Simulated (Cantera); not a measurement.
Charge: 1 mol CH₂F₂, 0.012 mol F₂, held at 2552 °C and 1.00 bar.

Cantera equilibrium calculation (NASA polynomials, part measured and part estimated; ideal gas, pure solids and liquids). Candidate condensed phases: C, C₆H₆, C₇H₈, C₈H₁₈; 95 gas species. Equilibrium is a limit: real reactors are often held back by kinetics, nucleation or transport.

Base state: HF 0.981, F 0.0118, H 0.00292, CF₂ 0.00211, H₂ 0.00107, CF 0.000928, C₃ 4.28e-5, C₂H₂ (acetylene) 3.89e-5 (mole fractions); condensed: C(graphite).

### Question
What changes in the equilibrium state with this change: 0.25 mol Cl₂ added?

### Answer
```json
[
 {"species": "HF", "before": "0.981", "after": "0.764"},
 {"species": "Cl", "before": "0", "after": "0.165"},
 {"species": "HCl", "before": "0", "after": "0.0334"},
 {"species": "F", "before": "0.0118", "after": "0.0242"},
 {"species": "Cl₂", "before": "0", "after": "0.000563"},
 {"species": "ClF", "before": "0", "after": "0.000131"},
 {"species": "C₂HCl", "before": "0", "after": "2.21e-5"},
 {"species": "C₂Cl₂", "before": "0", "after": "1.48e-5"},
 {"species": "C(graphite), mol", "before": "0.993", "after": "0.972"}
]
```
